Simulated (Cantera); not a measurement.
A closed system holds: 1 mol SiC, 0.28 mol CO2, 2.2 mol H2, at 1150 °C and 72.0 Pa.

Equilibrium computed with Cantera from the NASA thermochemical tables; the gas is ideal and each condensed phase is pure. Candidate condensed phases: C, C6H6, C7H8, C8H18, H2O, Si, SiC, SiO2; 123 gas species. Mutual solubility and eutectic melting of coexisting phases are not modelled. The tables hold silica as quartz up to 1696 K and as liquid above; real silica turns to tridymite and cristobalite and melts near 1996 K. Equilibrium is a limit: real reactors are often held back by kinetics, nucleation or transport.

Base state: H2 0.802, CO 0.151, SiO 0.0460, H 0.000222 (mole fractions); condensed: SiC(s) + SiO2(β-quartz).

Q: What changes in the equilibrium state with this change: temperature from 1150 °C to 1475 °C?

A: 
| species | before | after |
|---|---|---|
| H2 | 0.802 | 0.790 |
| CO | 0.151 | 0.152 |
| SiO | 0.0460 | 0.0503 |
| H | 0.000222 | 0.00758 |
| Si | 1.67e-7 | 0.000319 |
| SiH | 1.80e-8 | 1.01e-5 |
| SiC(s), mol | 0.865 | 0.860 |
| SiO2(β-quartz), mol | 0.00932 | 0 |

Q: What changes in the equilibrium state with this change: 0.47 mol N2 added?

A: 
| species | before | after |
|---|---|---|
| H2 | 0.802 | 0.721 |
| CO | 0.151 | 0.153 |
| N2 | 0 | 0.124 |
| SiO | 0.0460 | 0.00135 |
| HCN | 0 | 7.11e-5 |
| H | 0.000222 | 0.000211 |
| SiC(s), mol | 0.865 | 0.815 |
| SiO2(β-quartz), mol | 0.00932 | 0 |
| Si2N2O(s), mol | 0 | 0.0907 |
N2 is the only nitrogen source here; it is nearly inert below about 1500 K, so the nitride shown seldom forms there in practice. Further candidate phases: Si2N2O, Si3N4.
